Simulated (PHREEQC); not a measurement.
PHREEQC input (Pitzer model, pitzer.dat):

```
SOLUTION 1
  temp 20
  units mol/kgw
  pH 7 charge
  Br 1.7
  Li 1.778
  B 0.015
  Cl 0.078
END
```

Output (species under 1e-10 mol/kgw left out):

```
Initial solution 1.

-----------------------------Solution composition------------------------------

	Elements           Molality       Moles

	B                 1.500e-02   1.500e-02
	Br                1.700e+00   1.700e+00
	Cl                7.800e-02   7.800e-02
	Li                1.778e+00   1.778e+00

----------------------------Description of solution----------------------------

                                       pH  =   5.125      Charge balance
                                       pe  =   4.000
    Specific Conductance (µS/cm,  20°C)  = 99539
                        Density (g/cm³)  =   1.10065
                               Volume (L)  =   1.04654
                        Activity of water  =   0.928
                 Ionic strength (mol/kgw)  =   1.778e+00
                       Mass of water (kg)  =   1.000e+00
                 Total alkalinity (eq/kg)  =   2.888e-14
                       Temperature (°C)  =  20.00
                  Electrical balance (eq)  =  -5.872e-11
 Percent error, 100*(Cat-|An|)/(Cat+|An|)  =  -0.00
                               Iterations  =  15
                         Gamma iterations  =   5
                      Osmotic coefficient  =   1.15906
                         Density of water  =   0.99820
                                  Total H  = 1.110574e+02
                                  Total O  = 5.555122e+01

----------------------------Distribution of species----------------------------

                                                    MacInnes  MacInnes
                                MacInnes       Log       Log       Log    mole V
   Species          Molality    Activity  Molality  Activity     Gamma  cm³/mol

   H+              4.222e-06   7.492e-06    -5.374    -5.125     0.249      0.00
   OH-             3.449e-09   8.481e-10    -8.462    -9.072    -0.609     -1.22
   H2O             5.551e+01   9.281e-01     1.744    -0.032     0.000     18.05
B             1.500e-02
   B(OH)3          1.500e-02   1.521e-02    -1.824    -1.818     0.006     38.83
   B(OH)4-         4.158e-06   1.087e-06    -5.381    -5.964    -0.583     (0)
   B3O3(OH)4-      6.045e-08   1.617e-08    -7.219    -7.791    -0.573     (0)
Br            1.700e+00
   Br-             1.700e+00   1.029e+00     0.230     0.012    -0.218     25.35
Cl            7.800e-02
   Cl-             7.800e-02   4.475e-02    -1.108    -1.349    -0.241     19.04
Li            1.778e+00
   Li+             1.778e+00   2.692e+00     0.250     0.430     0.180     -0.24

------------------------------Saturation indices-------------------------------

  Phase               SI** log IAP   log K(293 K,   1 atm)

  Boric_acid,s     -1.79     -1.82   -0.03  B(OH)3
  H2O(g)           -1.67     -0.03    1.63  H2O

**For a gas, SI = log10(fugacity). Fugacity = pressure * phi / 1 atm.
  For ideal gases, phi = 1.
```

No solid was allowed to form. In brines, pH and single-ion activities rest on the MacInnes convention. Rows of some solids may be left out of the saturation table. The pe isn't typed and stays at its default of 4, so the indices of metals, sulfur and redox gases mean little.
